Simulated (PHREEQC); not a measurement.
Part of a PHREEQC output (ion-association model, wateq4f.dat) (species under 1e-09 mol/kgw left out):

```
Initial solution 1.

-----------------------------Solution composition------------------------------

	Elements           Molality       Moles

	C(4)              1.400e-04   1.400e-04
	Cl                5.400e-02   5.400e-02
	Cu(2)             2.070e-01   2.070e-01
	Na                3.614e-02   3.614e-02
	S(6)              1.980e-01   1.980e-01

----------------------------Description of solution----------------------------

                                       pH  =   4.509      Charge balance
                                       pe  =   4.000
                        Activity of water  =   0.993
                 Ionic strength (mol/kgw)  =   4.396e-01
                       Mass of water (kg)  =   1.000e+00
                 Total alkalinity (eq/kg)  =   1.400e-04
                       Total CO2 (mol/kg)  =   1.400e-04
                       Temperature (°C)  =  25.00
                  Electrical balance (eq)  =  -2.435e-13
 Percent error, 100*(Cat-|An|)/(Cat+|An|)  =  -0.00
                               Iterations  =  12
                                  Total H  = 1.110128e+02
                                  Total O  = 5.629877e+01

----------------------------Distribution of species----------------------------

                                               Log       Log       Log    mole V
   Species          Molality    Activity  Molality  Activity     Gamma  cm³/mol

   H+              4.034e-05   3.101e-05    -4.394    -4.509    -0.114      0.00
   H2O             5.551e+01   9.934e-01     1.744    -0.003     0.000     18.07
C(4)          1.400e-04
   CO2             1.065e-04   1.179e-04    -3.972    -3.929     0.044     (0)
   CuHCO3+         3.071e-05   2.245e-05    -4.513    -4.649    -0.136     (0)
   HCO3-           2.402e-06   1.680e-06    -5.619    -5.775    -0.155     (0)
   CuCO3           3.288e-07   3.638e-07    -6.483    -6.439     0.044     (0)
   NaHCO3          1.989e-08   2.201e-08    -7.701    -7.657     0.044     (0)
Cl            5.400e-02
   Cl-             5.035e-02   3.286e-02    -1.298    -1.483    -0.185     (0)
   CuCl+           3.575e-03   2.358e-03    -2.447    -2.627    -0.181     (0)
   CuCl2           3.761e-05   4.162e-05    -4.425    -4.381     0.044     (0)
   CuCl3-          7.357e-09   4.853e-09    -8.133    -8.314    -0.181     (0)
Cu(2)         2.070e-01
   Cu+2            1.029e-01   2.666e-02    -0.988    -1.574    -0.586     (0)
   CuSO4           1.003e-01   1.109e-01    -0.999    -0.955     0.044     (0)
   CuCl+           3.575e-03   2.358e-03    -2.447    -2.627    -0.181     (0)
   Cu2(OH)2+2      1.118e-04   3.193e-05    -3.952    -4.496    -0.544     (0)
   CuCl2           3.761e-05   4.162e-05    -4.425    -4.381     0.044     (0)
   CuHCO3+         3.071e-05   2.245e-05    -4.513    -4.649    -0.136     (0)
   CuOH+           1.295e-05   8.542e-06    -4.888    -5.068    -0.181     (0)
   Cu(OH)2         5.167e-07   5.717e-07    -6.287    -6.243     0.044     (0)
   CuCO3           3.288e-07   3.638e-07    -6.483    -6.439     0.044     (0)
   CuCl3-          7.357e-09   4.853e-09    -8.133    -8.314    -0.181     (0)
Na            3.614e-02
   Na+             3.274e-02   2.330e-02    -1.485    -1.633    -0.148     (0)
   NaSO4-          3.403e-03   2.379e-03    -2.468    -2.624    -0.155     (0)
   NaHCO3          1.989e-08   2.201e-08    -7.701    -7.657     0.044     (0)
S(6)          1.980e-01
   CuSO4           1.003e-01   1.109e-01    -0.999    -0.955     0.044     (0)
   SO4-2           9.425e-02   2.038e-02    -1.026    -1.691    -0.665     (0)
   NaSO4-          3.403e-03   2.379e-03    -2.468    -2.624    -0.155     (0)
   HSO4-           9.104e-05   6.144e-05    -4.041    -4.212    -0.171     (0)

------------------------------Saturation indices-------------------------------

  Phase               SI** log IAP   log K(298 K,   1 atm)

  Antlerite         3.32     11.61    8.29  Cu3(OH)4SO4
  Atacamite         1.55      8.89    7.34  Cu2(OH)3Cl
  Azurite          -1.99      1.76    3.75  Cu3(OH)2(CO3)2
  Brochantite       3.71     19.05   15.34  Cu4(OH)6SO4
  Chalcanthite     -0.64     -3.28   -2.64  CuSO4:5H2O
  CO2(g)           -2.46     -3.93   -1.47  CO2
  Cu(OH)2          -1.20      7.44    8.64  Cu(OH)2
  CuCO3            -3.54    -13.17   -9.63  CuCO3
  CuOCuSO4         -7.35      4.18   11.53  CuO:CuSO4
  CuSO4            -6.27     -3.26    3.01  CuSO4
  H2(g)           -17.02    -20.17   -3.15  H2
  H2O(g)           -1.51     -0.00    1.51  H2O
  Halite           -4.70     -3.12    1.58  NaCl
  Langite           2.25     19.04   16.79  Cu4(OH)6SO4:H2O
  Malachite        -0.55      4.60    5.15  Cu2(OH)2CO3
  Melanothallite   -8.27     -4.54    3.73  CuCl2
  Mirabilite       -3.87     -4.98   -1.11  Na2SO4:10H2O
  Nahcolite        -6.86     -7.41   -0.55  NaHCO3
  Natron          -13.58    -14.89   -1.31  Na2CO3:10H2O
  O2(g)           -49.16    -52.05   -2.89  O2
  Tenorite         -0.18      7.44    7.62  CuO
  Thenardite       -4.78     -4.96   -0.18  Na2SO4
  Thermonatrite   -14.99    -14.86    0.12  Na2CO3:H2O
  Trona           -21.48    -22.27   -0.80  NaHCO3:Na2CO3:2H2O

**For a gas, SI = log10(fugacity). Fugacity = pressure * phi / 1 atm.
  For ideal gases, phi = 1.
```

Task: What share of the Cl does its main species hold, and what mean charge does dissolved Cl carry?

Result: Cl- holds 93 % of the Cl; over all its species the charge per Cl is -0.87.

Precipitation was switched off in this run. Saturation is exceeded, for instance for Antlerite, Brochantite; the values hold only as long as no solid forms. Rows of some solids may be left out of the saturation table. The pe isn't typed and stays at its default of 4, so the indices of metals, sulfur and redox gases mean little.
